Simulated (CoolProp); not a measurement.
A single-stage vapour-compression cycle with the fluid: evaporating at 211.15 K (dew point), condensing at 244.15 K (bubble point), superheat 5 K, subcooling 0 K, compressor efficiency 0.7, no pressure losses. The same conditions are run with several fluids, on thermodynamics alone (safety and materials aside).

Model: reference Helmholtz-energy equation of state of each fluid (nitrous oxide: Lemmon 2006; propane: Lemmon 2009; C2F6 (R116): Lemmon 2006; R407C: Lemmon 2003; ethane: Bücker 2006; R1234yf: Lemmon 2022), in CoolProp. Blends and air are pseudo-pure fits.

```json
[
 {"fluid": "nitrous oxide", "cooling COP": "3.67", "pressure ratio": "3.45", "discharge temperature (K)": "313.8", "refrigerating effect (kJ/kg)": "287", "volumetric capacity (kJ/m³)": "2950"},
 {"fluid": "propane", "cooling COP": "3.96", "pressure ratio": "4.55", "discharge temperature (K)": "283.9", "refrigerating effect (kJ/kg)": "378", "volumetric capacity (kJ/m³)": "362"},
 {"fluid": "C2F6 (R116)", "cooling COP": "3.53", "pressure ratio": "3.53", "discharge temperature (K)": "256.9", "refrigerating effect (kJ/kg)": "78.4", "volumetric capacity (kJ/m³)": "1450"},
 {"fluid": "R407C", "cooling COP": "3.11", "pressure ratio": "8.01", "discharge temperature (K)": "310.4", "refrigerating effect (kJ/kg)": "218", "volumetric capacity (kJ/m³)": "258"},
 {"fluid": "ethane", "cooling COP": "3.73", "pressure ratio": "3.14", "discharge temperature (K)": "286.1", "refrigerating effect (kJ/kg)": "369", "volumetric capacity (kJ/m³)": "2330"},
 {"fluid": "R1234yf", "cooling COP": "3.94", "pressure ratio": "5.55", "discharge temperature (K)": "270.7", "refrigerating effect (kJ/kg)": "162", "volumetric capacity (kJ/m³)": "194"}
]
```
